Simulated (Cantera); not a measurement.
What does this Cantera script print?

```python
import numpy as np
import cantera as ct

gas = ct.Solution("gri30.yaml")
gas.TPX = 1748, 500000, {'C2H4': 1, 'O2': 2, 'N2': 7.52}
reactor = ct.IdealGasReactor(gas, energy="on", clone=False)
net = ct.ReactorNet([reactor])
net.rtol, net.atol = 1e-08, 1e-16
show = ['C2H4', 'O2', 'CO2', 'CH2', 'H2O2', 'CO', 'NO']
times = np.geomspace(6e-06, 0.3, 10)

steps = ct.SolutionArray(gas, extra=["t"])
rows = []
print(f"{'t/s':>10s}{'T/K':>9s}{'P/Pa':>11s}" + "".join(f"{s:>11s}" for s in show))
for t in times:
    while net.time < t:
        t_next = net.step()
        steps.append(gas.state, t=t_next)
    rows.append([np.interp(t, steps.t, y) for y in (steps.T, steps.P, *steps(*show).X.T)])
    print(f"{t:10.3e}{rows[-1][0]:9.1f}{rows[-1][1]:11.4g}" + "".join(f"{x:11.3e}" for x in rows[-1][2:]))
rate = np.gradient(steps.T, steps.t)
print("integrator steps:", len(steps.t))
if steps.T.max() > steps.T[0] + 200:
    print(f"time of steepest temperature rise: {steps.t[rate.argmax()]:.4e} s")
gas.TPX = 1748, 500000, {'C2H4': 1, 'O2': 2, 'N2': 7.52}
gas.equilibrate("UV")
print(f"equilibrium (UV): T = {gas.T:.1f} K  " + "  ".join(f"{s} {gas[s].X[0]:.3e}" for s in show))
```

It prints:

```
       t/s      T/K       P/Pa       C2H4         O2        CO2        CH2       H2O2         CO         NO
 6.000e-06   3317.8  1.081e+06  4.057e-18  5.431e-03  3.200e-02  4.440e-11  5.943e-07  1.349e-01  1.883e-03
 1.996e-05   3321.6  1.081e+06  5.622e-18  4.580e-03  3.149e-02  5.042e-11  5.580e-07  1.356e-01  6.356e-03
 6.643e-05   3314.6  1.079e+06  5.991e-18  4.276e-03  3.109e-02  5.038e-11  5.324e-07  1.360e-01  8.549e-03
 2.210e-04   3314.5  1.079e+06  5.998e-18  4.271e-03  3.109e-02  5.038e-11  5.319e-07  1.360e-01  8.587e-03
 7.355e-04   3314.5  1.079e+06  5.998e-18  4.271e-03  3.109e-02  5.038e-11  5.319e-07  1.360e-01  8.587e-03
 2.447e-03   3314.5  1.079e+06  5.998e-18  4.271e-03  3.109e-02  5.038e-11  5.319e-07  1.360e-01  8.587e-03
 8.143e-03   3314.5  1.079e+06  5.998e-18  4.271e-03  3.109e-02  5.038e-11  5.319e-07  1.360e-01  8.587e-03
 2.710e-02   3314.5  1.079e+06  5.998e-18  4.271e-03  3.109e-02  5.038e-11  5.319e-07  1.360e-01  8.587e-03
 9.016e-02   3314.5  1.079e+06  5.998e-18  4.271e-03  3.109e-02  5.038e-11  5.319e-07  1.360e-01  8.587e-03
 3.000e-01   3314.5  1.079e+06  5.998e-18  4.271e-03  3.109e-02  5.038e-11  5.319e-07  1.360e-01  8.587e-03
integrator steps: 1364
time of steepest temperature rise: 2.8510e-06 s
equilibrium (UV): T = 3314.5 K  C2H4 6.328e-18  O2 4.271e-03  CO2 3.109e-02  CH2 5.206e-11  H2O2 5.319e-07  CO 1.360e-01  NO 8.587e-03
```

Model: GRI-Mech 3.0 (53 species, 325 reactions), integrated in Cantera. GRI-Mech 3.0 was tuned for natural gas; its chemistry of ethylene as a main component is partial and can be far from experiment. Above 3000 K some thermodynamic fits are extrapolated.
